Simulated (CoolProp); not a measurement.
A simple Rankine cycle with R1234yf: condensing at 309.15 K, boiler at 2.73 MPa, turbine inlet 409 K, turbine efficiency 0.6, pump efficiency 0.7, no recuperator. Each further row changes one setting.

Values from CoolProp's reference Helmholtz-energy equation of state, Lemmon 2022.

```
case                             thermal efficiency (%)  net work (kJ/kg)  heat in (kJ/kg)  turbine exit temperature (K)  volume ratio over the turbine
-------------------------------  ----------------------  ----------------  ---------------  ----------------------------  -----------------------------
as stated                                           5.9              13.2              225                         379.2                           3.20
condensing temperature 301.15 K                     6.8              16.1              237                         374.6                           3.98
boiler pressure 1.91 MPa                            4.2              9.88              235                         390.9                           2.14
turbine efficiency 0.5                              4.7              10.6              225                         381.5                           3.23
```
